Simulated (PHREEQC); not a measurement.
PHREEQC input (ion-association model, phreeqc.dat):

```
SOLUTION 1
  temp 25
  units mol/kgw
  pH 7 charge
  F 0.613
  Si 0.1
  N(-3) 0.2
  P 0.057
  Cl 0.0096
END
```

Output (species under 1e-08 mol/kgw left out):

```
Initial solution 1.

-----------------------------Solution composition------------------------------

	Elements           Molality       Moles

	Cl                9.600e-03   9.600e-03
	F                 6.130e-01   6.130e-01
	N(-3)             2.000e-01   2.000e-01
	P                 5.700e-02   5.700e-02
	Si                1.000e-01   1.000e-01

----------------------------Description of solution----------------------------

                                       pH  =   1.657      Charge balance
                                       pe  =   4.000
    Specific Conductance (µS/cm,  25°C)  = 19561
                        Density (g/cm³)  =   1.00999
                               Volume (L)  =   1.01389
                        Activity of water  =   0.993
                 Ionic strength (mol/kgw)  =   3.283e-01
                       Mass of water (kg)  =   1.000e+00
                 Total alkalinity (eq/kg)  =  -4.796e-01
                       Temperature (°C)  =  25.00
                  Electrical balance (eq)  =  -1.321e-09
 Percent error, 100*(Cat-|An|)/(Cat+|An|)  =  -0.00
                               Iterations  =  12
                                  Total H  = 1.120061e+02
                                  Total O  = 5.573427e+01

----------------------------Distribution of species----------------------------

                                               Log       Log       Log    mole V
   Species          Molality    Activity  Molality  Activity     Gamma  cm³/mol

   H+              2.828e-02   2.203e-02    -1.549    -1.657    -0.108      0.00
   H2O             5.551e+01   9.931e-01     1.744    -0.003     0.000     18.07
Cl            9.600e-03
   Cl-             9.600e-03   6.520e-03    -2.018    -2.186    -0.168     18.57
F             6.130e-01
   SiF6-2          9.999e-02   2.499e-02    -1.000    -1.602    -0.602     44.61
   HF              1.242e-02   1.340e-02    -1.906    -1.873     0.033     12.50
   F-              6.083e-04   4.054e-04    -3.216    -3.392    -0.176     -0.81
   HF2-            2.847e-05   2.084e-05    -4.546    -4.681    -0.136     22.57
N(-3)         2.000e-01
   NH4+            2.000e-01   1.266e-01    -0.699    -0.898    -0.199     18.32
P             5.700e-02
   H3PO4           3.893e-02   4.198e-02    -1.410    -1.377     0.033     47.41
   H2PO4-          1.807e-02   1.294e-02    -1.743    -1.888    -0.145     34.09
   HPO4-2          1.460e-07   3.648e-08    -6.836    -7.438    -0.602      8.75
Si            1.000e-01
   SiF6-2          9.999e-02   2.499e-02    -1.000    -1.602    -0.602     44.61
   H4SiO4          1.423e-05   1.535e-05    -4.847    -4.814     0.033     52.08

------------------------------Saturation indices-------------------------------

  Phase               SI** log IAP   log K(298 K,   1 atm)

  Chalcedony       -1.26     -4.81   -3.55  SiO2
  H2(g)           -11.36    -14.46   -3.10  H2
  H2O(g)           -1.51     -0.00    1.50  H2O
  NH3(g)          -10.28     -8.48    1.80  NH3
  O2(g)           -60.57    -63.46   -2.89  O2
  Quartz           -0.83     -4.81   -3.98  SiO2
  SiO2(a)          -2.10     -4.81   -2.71  SiO2

**For a gas, SI = log10(fugacity). Fugacity = pressure * phi / 1 atm.
  For ideal gases, phi = 1.
```

No solid was allowed to form. Species that the database lacks are ignored. SiF6-2 is the database's only silicon fluoride. Rows of some solids may be left out of the saturation table. The pe isn't typed and stays at its default of 4, so the indices of metals, sulfur and redox gases mean little. The printed conductance leaves out ions that have no diffusion coefficient in the database.
